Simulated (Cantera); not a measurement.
What does this Cantera script print?

```python
import numpy as np
import cantera as ct

gas_names = """
    C CCL CCL2 CCL3 CCL4 CH CHCL CHCL3 CH2 CH2CL2 CH3 CH3CL CH4 C2 C2CL2 C2CL4 C2CL6 C2H C2HCL
    C2H2,acetylene C2H2,vinylidene C2H3,vinyl C2H4 C2H5 C2H6 C3 C3H3,propargyl C3H4,allene C3H4,propyne
    C3H4,cyclo- C3H5,allyl C3H6,propylene C3H6,cyclo- C3H7,n-propyl C3H7,i-propyl C3H8 C4 C4H2
    C4H4,1,3-cyclo- C4H6,butadiene C4H6,2-butyne C4H6,cyclo- C4H8,1-butene C4H8,cis2-buten
    C4H8,tr2-butene C4H8,isobutene C4H8,cyclo- C4H9,n-butyl C4H9,i-butyl C4H9,s-butyl C4H9,t-butyl
    C4H10,isobutane C4H10,n-butane C5 C5H6,1,3cyclo- C5H8,cyclo- C5H10,1-pentene C5H10,cyclo-
    C5H11,pentyl C5H11,t-pentyl C5H12,n-pentane C5H12,i-pentane CH3C(CH3)2CH3 C6H2 C6H5,phenyl C6H6
    C6H10,cyclo- C6H12,1-hexene C6H12,cyclo- C6H13,n-hexyl C7H7,benzyl C7H8 C7H14,1-heptene
    C7H15,n-heptyl C7H16,n-heptane C8H8,styrene C8H10,ethylbenz C8H16,1-octene C8H17,n-octyl
    C8H18,isooctane C8H18,n-octane C9H19,n-nonyl C10H8,naphthale C10H21,n-decyl C12H9,o-bipheny
    C12H10,bipheny CL CL2 H HCL H2
""".split()
cond_names = """
    C(gr) C6H6(L) C7H8(L) C8H18(L),n-octa
""".split()


def load(file, names, dense=False):
    # The tables refer to 1 bar. Condensed volumes are neglected.
    table = {s.name: s for s in ct.Species.list_from_file(file)}
    out = []
    for n in names:
        d = dict(table[n].input_data)
        d["thermo"] = dict(d["thermo"], **{"reference-pressure": 1e5})
        if dense:
            d["equation-of-state"] = {"model": "constant-volume", "density": "1e6 g/cm^3"}
        out.append(ct.Species.from_dict(d))
    return out


gas = ct.Solution(thermo="ideal-gas", species=load("nasa_gas.yaml", gas_names))
cond = {s.name: ct.Solution(thermo="fixed-stoichiometry", species=[s], name=s.name)
        for s in load("nasa_condensed.yaml", cond_names, dense=True)}
atoms = {
    'CH3Cl': {'C': 1, 'H': 3, 'CL': 1},
}
top_T = {'C(gr)': 4500}  # K; cautious upper limits of use, not melting points


def equilibrate(T, P, feed):
    n = {}
    for name, mol in feed.items():
        for a, k in atoms[name].items():
            n[a] = n.get(a, 0.0) + k * mol
    gas.TPX = T, P, n
    mass = sum(n.values()) * gas.mean_molecular_weight
    gas.equilibrate("TP")
    valid = [c for c in cond.values() if c.min_temp <= T <= top_T.get(c.name, c.max_temp)]
    mix = ct.Mixture([(gas, mass / gas.mean_molecular_weight)] + [(c, 0.0) for c in valid])
    mix.T, mix.P = T, P
    mix.equilibrate("TP", solver="vcs", rtol=1e-11, max_steps=5000)
    return mix


results = []
feed = {'CH3Cl': 1}  # mol
P = 10000  # Pa
for T in [875, 975, 1075, 1175, 1275, 1375, 1475, 1575, 1675, 1775, 1875, 1975]:
    mix = equilibrate(T, P, feed)
    results.append((T, P, feed, dict(zip(mix.species_names, mix.species_moles))))
    x = sorted(zip(gas.X, gas.species_names), reverse=True)
    print(f"T = {T:g} K  P = {P:g} Pa  gas = {mix.phase_moles(0):.4g} mol")
    print("   x: " + "  ".join(f"{s} {v:.3e}" for v, s in x if v > 1e-06))
    print("   condensed (mol): " + ("  ".join(f"{mix.phase(i).name} {mix.phase_moles(i):.4g}"
          for i in range(1, mix.n_phases) if mix.phase_moles(i) > 1e-12) or "none"))
```

It prints:

```
T = 875 K  P = 10000 Pa  gas = 1.98 mol
   x: HCL 5.051e-01  H2 4.846e-01  CH4 1.025e-02
   condensed (mol): C(gr) 0.9797
T = 975 K  P = 10000 Pa  gas = 1.994 mol
   x: HCL 5.015e-01  H2 4.954e-01  CH4 3.083e-03
   condensed (mol): C(gr) 0.9939
T = 1075 K  P = 10000 Pa  gas = 1.998 mol
   x: HCL 5.006e-01  H2 4.983e-01  CH4 1.120e-03
   condensed (mol): C(gr) 0.9978
T = 1175 K  P = 10000 Pa  gas = 1.999 mol
   x: HCL 5.002e-01  H2 4.993e-01  CH4 4.774e-04
   condensed (mol): C(gr) 0.999
T = 1275 K  P = 10000 Pa  gas = 2 mol
   x: HCL 5.001e-01  H2 4.997e-01  CH4 2.314e-04  H 1.648e-06  CL 1.400e-06
   condensed (mol): C(gr) 0.9995
T = 1375 K  P = 10000 Pa  gas = 2 mol
   x: HCL 5.001e-01  H2 4.998e-01  CH4 1.243e-04  H 7.661e-06  CL 6.347e-06
   condensed (mol): C(gr) 0.9997
T = 1475 K  P = 10000 Pa  gas = 2 mol
   x: HCL 5.000e-01  H2 4.999e-01  CH4 7.263e-05  H 2.900e-05  CL 2.350e-05  C2H2,acetylene 3.333e-06
   condensed (mol): C(gr) 0.9998
T = 1575 K  P = 10000 Pa  gas = 2 mol
   x: HCL 4.999e-01  H2 4.999e-01  H 9.291e-05  CL 7.383e-05  CH4 4.544e-05  C2H2,acetylene 1.055e-05
   condensed (mol): C(gr) 0.9999
T = 1675 K  P = 10000 Pa  gas = 2 mol
   x: H2 4.998e-01  HCL 4.997e-01  H 2.596e-04  CL 2.026e-04  CH4 3.009e-05  C2H2,acetylene 2.902e-05
   condensed (mol): C(gr) 0.9998
T = 1775 K  P = 10000 Pa  gas = 2.001 mol
   x: H2 4.995e-01  HCL 4.992e-01  H 6.469e-04  CL 4.967e-04  C2H2,acetylene 7.113e-05  CH4 2.089e-05
   condensed (mol): C(gr) 0.9997
T = 1875 K  P = 10000 Pa  gas = 2.003 mol
   x: H2 4.990e-01  HCL 4.983e-01  H 1.464e-03  CL 1.107e-03  C2H2,acetylene 1.581e-04  CH4 1.509e-05
   condensed (mol): C(gr) 0.9993
T = 1975 K  P = 10000 Pa  gas = 2.005 mol
   x: H2 4.979e-01  HCL 4.964e-01  H 3.053e-03  CL 2.274e-03  C2H2,acetylene 3.234e-04  CH4 1.126e-05  CH3 1.371e-06  C2HCL 1.255e-06  CL2 1.153e-06
   condensed (mol): C(gr) 0.9987
```

Method: chemical equilibrium by Gibbs-energy minimisation in Cantera with the NASA 1993 tables (ideal gas, pure condensed phases).
